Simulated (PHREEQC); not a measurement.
PHREEQC input (ion-association model, phreeqc.dat):

```
SOLUTION 1
  temp 25
  units mol/kgw
  pH 7 charge
  F 0.0286
  Na 0.02
  Cl 0.052
  Li 0.052
END
```

Output:

```
Initial solution 1.

-----------------------------Solution composition------------------------------

	Elements           Molality       Moles

	Cl                5.200e-02   5.200e-02
	F                 2.860e-02   2.860e-02
	Li                5.200e-02   5.200e-02
	Na                2.000e-02   2.000e-02

----------------------------Description of solution----------------------------

                                       pH  =   3.476      Charge balance
                                       pe  =   4.000
    Specific Conductance (µS/cm,  25°C)  = 6973
                        Density (g/cm³)  =   0.99930
                               Volume (L)  =   1.00392
                        Activity of water  =   0.997
                 Ionic strength (mol/kgw)  =   7.226e-02
                       Mass of water (kg)  =   1.000e+00
                 Total alkalinity (eq/kg)  =  -8.600e-03
                       Temperature (°C)  =  25.00
                  Electrical balance (eq)  =   3.528e-17
 Percent error, 100*(Cat-|An|)/(Cat+|An|)  =   0.00
                               Iterations  =   8
                                  Total H  = 1.110210e+02
                                  Total O  = 5.550622e+01

----------------------------Distribution of species----------------------------

                                               Log       Log       Log    mole V
   Species          Molality    Activity  Molality  Activity     Gamma  cm³/mol

   H+              3.986e-04   3.343e-04    -3.399    -3.476    -0.076      0.00
   OH-             3.843e-11   3.020e-11   -10.415   -10.520    -0.105     -3.81
   H2O             5.551e+01   9.974e-01     1.744    -0.001     0.000     18.07
Cl            5.200e-02
   Cl-             5.200e-02   4.106e-02    -1.284    -1.387    -0.103     18.30
F             2.860e-02
   F-              1.968e-02   1.547e-02    -1.706    -1.811    -0.105     -1.09
   HF              7.626e-03   7.754e-03    -2.118    -2.110     0.007     12.50
   HF2-            5.753e-04   4.601e-04    -3.240    -3.337    -0.097     22.28
   NaF             1.397e-04   1.421e-04    -3.855    -3.848     0.007      7.26
H(0)          1.556e-18
   H2              7.781e-19   7.912e-19   -18.109   -18.102     0.007     28.61
Li            5.200e-02
   Li+             5.200e-02   4.230e-02    -1.284    -1.374    -0.090     -1.19
Na            2.000e-02
   Na+             1.986e-02   1.596e-02    -1.702    -1.797    -0.095     -1.15
   NaF             1.397e-04   1.421e-04    -3.855    -3.848     0.007      7.26
   NaOH            4.741e-23   4.821e-23   -22.324   -22.317     0.007     (0)
O(0)          0.000e+00
   O2              0.000e+00   0.000e+00   -56.186   -56.179     0.007     30.40

------------------------------Saturation indices-------------------------------

  Phase               SI** log IAP   log K(298 K,   1 atm)

  H2(g)           -15.00    -18.10   -3.10  H2
  H2O(g)           -1.50     -0.00    1.50  H2O
  Halite           -4.75     -3.18    1.57  NaCl
  O2(g)           -53.29    -56.18   -2.89  O2

**For a gas, SI = log10(fugacity). Fugacity = pressure * phi / 1 atm.
  For ideal gases, phi = 1.
```

This is a speciation only: nothing precipitates in the calculation. Species that the database lacks are ignored. Rows of some solids may be left out of the saturation table. The pe isn't typed and stays at its default of 4, so the indices of metals, sulfur and redox gases mean little.
